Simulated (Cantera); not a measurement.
A Cantera script and what it prints.

```python
import numpy as np
import cantera as ct

gas_names = [...]  # 113 gases of nasa_gas.yaml made of C, F, H, Si
cond_names = """
    C(gr) C6H6(L) C7H8(L) C8H18(L),n-octa Si(cr) Si(L) SiC(b)
""".split()


# ... load() reads the species with a 1 bar reference pressure and builds the phases ...
atoms = {
    'CH2F2': {'C': 1, 'H': 2, 'F': 2},
    'Si': {'Si': 1},
}
top_T = {'C(gr)': 4500, 'SiC(b)': 3050}  # K; cautious upper limits of use, not melting points


# ... equilibrate(T, P, feed) seeds the gas with the atoms and calls Mixture.equilibrate('TP', solver="vcs", rtol=1e-11, max_steps=5000) ...
results = []
P = 4100  # Pa
for T in [1573, 1723, 1873, 2023, 2173, 2323, 2473, 2623, 2773, 2923, 3073, 3223, 3373, 3523]:
    for m in [0.022, 0.035, 0.055, 0.088, 0.14, 0.22, 0.36, 0.57, 0.91]:
        feed = {'CH2F2': 1, 'Si': m}  # mol
        mix = equilibrate(T, P, feed)
        results.append((T, P, feed, dict(zip(mix.species_names, mix.species_moles))))

for T, P, feed, n in results:
    print(f"{T:7g} {feed['Si']:10.4g}  " + (" + ".join(c for c in cond_names if n.get(c, 0) > 1e-12) or "gas only"))
```

Output:

```
   1573      0.022  C(gr)
   1573      0.035  C(gr)
   1573      0.055  C(gr)
   1573      0.088  C(gr)
   1573       0.14  C(gr)
   1573       0.22  C(gr)
   1573       0.36  C(gr)
   1573       0.57  C(gr) + SiC(b)
   1573       0.91  C(gr) + SiC(b)
   1723      0.022  C(gr)
   1723      0.035  C(gr)
   1723      0.055  C(gr)
   1723      0.088  C(gr)
   1723       0.14  C(gr)
   1723       0.22  C(gr)
   1723       0.36  C(gr)
   1723       0.57  C(gr) + SiC(b)
   1723       0.91  C(gr) + SiC(b)
   1873      0.022  C(gr)
   1873      0.035  C(gr)
   1873      0.055  C(gr)
   1873      0.088  C(gr)
   1873       0.14  C(gr)
   1873       0.22  C(gr)
   1873       0.36  C(gr)
   1873       0.57  C(gr) + SiC(b)
   1873       0.91  C(gr) + SiC(b)
   2023      0.022  C(gr)
   2023      0.035  C(gr)
   2023      0.055  C(gr)
   2023      0.088  C(gr)
   2023       0.14  C(gr)
   2023       0.22  C(gr)
   2023       0.36  C(gr)
   2023       0.57  C(gr)
   2023       0.91  C(gr) + SiC(b)
   2173      0.022  C(gr)
   2173      0.035  C(gr)
   2173      0.055  C(gr)
   2173      0.088  C(gr)
   2173       0.14  C(gr)
   2173       0.22  C(gr)
   2173       0.36  C(gr)
   2173       0.57  C(gr)
   2173       0.91  C(gr) + SiC(b)
   2323      0.022  C(gr)
   2323      0.035  C(gr)
   2323      0.055  C(gr)
   2323      0.088  C(gr)
   2323       0.14  C(gr)
   2323       0.22  C(gr)
   2323       0.36  C(gr)
   2323       0.57  C(gr)
   2323       0.91  C(gr) + SiC(b)
   2473      0.022  C(gr)
   2473      0.035  C(gr)
   2473      0.055  C(gr)
   2473      0.088  C(gr)
   2473       0.14  C(gr)
   2473       0.22  C(gr)
   2473       0.36  C(gr)
   2473       0.57  C(gr)
   2473       0.91  C(gr) + SiC(b)
   2623      0.022  C(gr)
   2623      0.035  C(gr)
   2623      0.055  C(gr)
   2623      0.088  C(gr)
   2623       0.14  C(gr)
   2623       0.22  C(gr)
   2623       0.36  C(gr)
   2623       0.57  C(gr)
   2623       0.91  C(gr)
   2773      0.022  C(gr)
   2773      0.035  C(gr)
   2773      0.055  C(gr)
   2773      0.088  C(gr)
   2773       0.14  C(gr)
   2773       0.22  C(gr)
   2773       0.36  C(gr)
   2773       0.57  C(gr)
   2773       0.91  C(gr)
   2923      0.022  C(gr)
   2923      0.035  C(gr)
   2923      0.055  C(gr)
   2923      0.088  C(gr)
   2923       0.14  C(gr)
   2923       0.22  C(gr)
   2923       0.36  C(gr)
   2923       0.57  C(gr)
   2923       0.91  C(gr)
   3073      0.022  C(gr)
   3073      0.035  C(gr)
   3073      0.055  C(gr)
   3073      0.088  C(gr)
   3073       0.14  C(gr)
   3073       0.22  C(gr)
   3073       0.36  C(gr)
   3073       0.57  C(gr)
   3073       0.91  C(gr)
   3223      0.022  C(gr)
   3223      0.035  C(gr)
   3223      0.055  C(gr)
   3223      0.088  C(gr)
   3223       0.14  C(gr)
   3223       0.22  C(gr)
   3223       0.36  C(gr)
   3223       0.57  C(gr)
   3223       0.91  gas only
   3373      0.022  gas only
   3373      0.035  gas only
   3373      0.055  gas only
   3373      0.088  gas only
   3373       0.14  gas only
   3373       0.22  gas only
   3373       0.36  gas only
   3373       0.57  gas only
   3373       0.91  gas only
   3523      0.022  gas only
   3523      0.035  gas only
   3523      0.055  gas only
   3523      0.088  gas only
   3523       0.14  gas only
   3523       0.22  gas only
   3523       0.36  gas only
   3523       0.57  gas only
   3523       0.91  gas only
```

Cantera equilibrium calculation (NASA polynomials, part measured and part estimated; ideal gas, pure solids and liquids). The tables' values for SiF2, SiF3 are old estimates.
